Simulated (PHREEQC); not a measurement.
NaOH is added in steps, without added water, to 1 kg of water holding 0.003 mol/kgw HF, 0.19 mol/kgw NaF and 0.00014 mol/kgw H4SiO4, at 25 °C. Oxygen is held at 0.21 atm. No CO2 enters from the air. Nothing may precipitate in this run.

Base run: PHREEQC, ion-association model, wateq4f.dat. Each further column changes one thing. The table gives pH.

```tsv
NaOH added (mol)	base	0.17 mol/kgw CdCl2 added	HF replaced by AgF at the same molality	solids may form
0	5.12	5.02	7.93	5.12
0.00037	5.19	___	10.22	5.19
0.00074	5.28	5.18	10.59	5.28
0.00111	5.38	5.28	___	5.38
0.00148	5.53	5.42	10.92	5.53
0.00185	5.74	___	11.03	5.74
0.00222	6.09	5.97	11.11	6.09
0.00259	6.36	6.25	11.18	6.36
0.00296	6.94	6.52	11.24	6.94
0.00333	10.20	7.10	11.29	10.20
0.0037	10.61	7.41	___	10.61
```

What belongs in the gaps?


- 0.00037, 0.17 mol/kgw CdCl2 added: 5.09
- 0.00111, HF replaced by AgF at the same molality: 10.79
- 0.00185, 0.17 mol/kgw CdCl2 added: 5.63
- 0.0037, HF replaced by AgF at the same molality: 11.34

SiF6-2 is the database's only silicon fluoride. In at least one series the solution becomes supersaturated in solids that the run did not let form, among them CdOHCl. Solids allowed in the column 'solids may form': Chalcedony.
